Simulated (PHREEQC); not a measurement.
Synthetic water in mg/kgw, 25 °C, pH 6.65, pe 11.9:

```tsv
constituent	mg/kgw
Na	6870
K	825
Ca	880
Mg	155
Cl	14100
S(6) as SO4	152
Alkalinity as HCO3	4.53
Ba	2.75
```

Valence states are taken as typed.

Model: ion-association model, phreeqc.dat, run in PHREEQC.

```
Item                          Value
--------------------  -------------
ionic strength        0.417 mol/kgw
activity of water             0.987
specific conductance    35900 µS/cm
density                 1.013 g/cm³
charge-balance error         -3.1 %
```

| species | molality | activity | log γ |
|---|---|---|---|
| Cl- | 0.398 | 0.263 | -0.179 |
| Na+ | 0.298 | 0.215 | -0.142 |
| Ca+2 | 0.0217 | 0.00585 | -0.570 |
| K+ | 0.0211 | 0.0138 | -0.183 |
| Mg+2 | 0.00629 | 0.00188 | -0.525 |
| SO4-2 | 0.000949 | 0.000210 | -0.656 |
| NaSO4- | 0.000322 | 0.000226 | -0.153 |
| CaSO4 | 0.000198 | 0.000218 | 0.042 |
| MgSO4 | 8.39e-5 | 9.23e-5 | 0.042 |
| HCO3- | 6.31e-5 | 4.43e-5 | -0.153 |

No solid was allowed to form. Examples of supersaturated solids here: Barite. Others may be too. Species that the database lacks are ignored.
